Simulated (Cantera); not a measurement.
A freely propagating, adiabatic, planar premixed flame of 8.55 % C2H4, 18.3 % O2, 68.9 % N2, 4.19 % CO2, unburnt at 625 K and 250000 Pa; mixture-averaged transport, grid criteria slope 0.08 and curve 0.16, no radiation.

Detailed kinetics in Cantera: GRI-Mech 3.0 (53 species, 325 reactions). GRI-Mech 3.0 was tuned for natural gas; its chemistry of ethylene as a main component is partial and can be far from experiment. Burning velocities carry a grid error of a few per cent, more on coarse grids.

**Question.** Predict: laminar burning velocity; thermal thickness; peak x(H2O2); peak x(CH2CO).

**Answer.** 
| Quantity | Result |
|---|---|
| laminar burning velocity | 207 cm/s |
| thermal thickness | 0.104 mm |
| peak x(H2O2) | 0.000258 |
| peak x(CH2CO) | 0.00458 |
